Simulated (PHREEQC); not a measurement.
Solution A (1.1 mol Na2SO4 and 0.14 mol MgCl2 per kg of water) is mixed with solution B (26 mmol/kgw NaOH and 0.095 mmol/kgw H4SiO4) at 25 °C; shares are by mass of water, 1 kg in all. The system is closed to CO2. Solids allowed: Bischofite, Bloedite, Brucite, Epsomite, Halite, Hexahydrite, Kieserite, Mirabilite, SiO2(a), Thenardite, MgCl2_4H2O. Others were left out.

All values are PHREEQC results (Pitzer model, pitzer.dat), not measurements.

### Question
Predict pH, Brucite (mol), Mg in solution (mol/kgw) at share of solution B = 0.4, 0.45, 0.8, 0.9, 0.95.

### Answer
| share of solution B | pH | Brucite (mol) | Mg in solution (mol/kgw) |
|---|---|---|---|
| 0.4 | 9.64 | 0.00508 | 0.0789 |
| 0.45 | 9.66 | 0.00574 | 0.0713 |
| 0.8 | 9.90 | 0.0103 | 0.0177 |
| 0.9 | 10.28 | 0.0115 | 0.00249 |
| 0.95 | 11.88 | 0.00700 | 1.58e-6 |

In brines, pH and single-ion activities rest on the MacInnes convention.
